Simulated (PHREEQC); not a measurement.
0.012 mol of Pyrite (FeS2) reacts with 1 kg of water at 25 °C by the database's rate law, with log area 1.4 (m² per mol), exponents 0.67, 0.5 (O2) and -0.11 (H+). O2 is buffered at 0.21 atm. CO2 from the air is kept out. Solids allowed: Fe(OH)3(a). Others were left out.

The series has 16 steps of time (s), from 4000 to 4000000.

The numbers come from PHREEQC with the ion-association model, phreeqc.dat.

Question: Which solids form, in which order, and at which step of the series does each first stand?

Answer: Fe(OH)3(a) from the start (pH 5.69), last present at time = 1590000 s.

Complexes and solids missing from the database can't appear.
